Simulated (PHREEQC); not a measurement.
0.91 mol of Quartz (SiO2) reacts with 1 kg of water at 60 °C by the database's rate law, with 8 m² per mol, salt factor 1. O2 is buffered at 0.21 atm. CO2 is held at log p = -2.5 (atm). No other solid was allowed to form.

Equilibrium calculation in PHREEQC: ion-association model, phreeqc.dat.

Problem. Predict dissolved Si (mol/kgw), SI of Quartz at time (s) = 47500, 3000000, 4750000.

Solution. 
```tsv
time (s)	dissolved Si (mol/kgw)	SI of Quartz
47500	3.18e-7	-2.98
3000000	1.95e-5	-1.19
4750000	3.02e-5	-1.00
```

Species that the database lacks are ignored. Away from 25 °C the constants follow the database's enthalpies or fits; those with neither stay at their 25 °C values.
